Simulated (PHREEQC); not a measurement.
**Copper plating or etch bath: an equilibrium model**

Dissolve 59 mmol/kgw Cu(BF4)2 and 64 mmol/kgw H3BO3 at 25 °C. Closed to the air; pH follows from the charge balance.

Computed with PHREEQC (ion-association model, wateq4f.dat).

Question: Give the saturation index SI = log(IAP/K) of Cu(OH)2 (Cu(OH)2), Tenorite (CuO), before anything precipitates. Which could form?

Answer: Cu(OH)2 -5.58; Tenorite -4.56. All of them are undersaturated. (pH 2.38.)

Real BF4- forms and hydrolyses slowly; the run takes it at equilibrium.

A positive SI says that a solid can form, not how fast.
